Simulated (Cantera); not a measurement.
Cantera with NASA thermochemical tables; ideal gases at 1 bar, condensed phases pure. Values are per mole of reaction as written; species without (g) are pure solids or liquids, kept so even where they would boil at 1 bar. TiO: taken at fixed stoichiometry.

Ti₄O₇ = TiO + 3 TiO₂

```json
[
 {"T (K)": "300", "ΔH° (kJ)": "[?]", "ΔS° (J/K)": "[?]", "ΔG° (kJ)": "[?]", "log10 K": "[?]"},
 {"T (K)": "848", "ΔH° (kJ)": "22.6", "ΔS° (J/K)": "-21.9", "ΔG° (kJ)": "41.1", "log10 K": "-2.53"},
 {"T (K)": "948", "ΔH° (kJ)": "21.4", "ΔS° (J/K)": "-23.2", "ΔG° (kJ)": "43.4", "log10 K": "-2.39"},
 {"T (K)": "1048", "ΔH° (kJ)": "20.3", "ΔS° (J/K)": "-24.3", "ΔG° (kJ)": "45.7", "log10 K": "-2.28"},
 {"T (K)": "1148", "ΔH° (kJ)": "19.2", "ΔS° (J/K)": "-25.2", "ΔG° (kJ)": "48.2", "log10 K": "-2.19"},
 {"T (K)": "1248", "ΔH° (kJ)": "18.2", "ΔS° (J/K)": "-26.1", "ΔG° (kJ)": "50.8", "log10 K": "-2.13"},
 {"T (K)": "1348", "ΔH° (kJ)": "21.5", "ΔS° (J/K)": "-23.5", "ΔG° (kJ)": "53.2", "log10 K": "-2.06"},
 {"T (K)": "1448", "ΔH° (kJ)": "[?]", "ΔS° (J/K)": "[?]", "ΔG° (kJ)": "[?]", "log10 K": "[?]"},
 {"T (K)": "1548", "ΔH° (kJ)": "19.8", "ΔS° (J/K)": "-24.7", "ΔG° (kJ)": "58.0", "log10 K": "-1.96"},
 {"T (K)": "1648", "ΔH° (kJ)": "19.0", "ΔS° (J/K)": "-25.1", "ΔG° (kJ)": "60.5", "log10 K": "-1.92"},
 {"T (K)": "1748", "ΔH° (kJ)": "18.4", "ΔS° (J/K)": "-25.5", "ΔG° (kJ)": "63.0", "log10 K": "-1.88"},
 {"T (K)": "1848", "ΔH° (kJ)": "[?]", "ΔS° (J/K)": "[?]", "ΔG° (kJ)": "[?]", "log10 K": "[?]"}
]
```

### Question
Some entries are withheld; supply them.

### Answer

- 300, ΔH° (kJ): 27.6
- 300, ΔS° (J/K): -13.1
- 300, ΔG° (kJ): 31.5
- 300, log10 K: -5.49
- 1448, ΔH° (kJ): 20.6
- 1448, ΔS° (J/K): -24.2
- 1448, ΔG° (kJ): 55.6
- 1448, log10 K: -2.00
- 1848, ΔH° (kJ): 17.8
- 1848, ΔS° (J/K): -25.8
- 1848, ΔG° (kJ): 65.6
- 1848, log10 K: -1.85
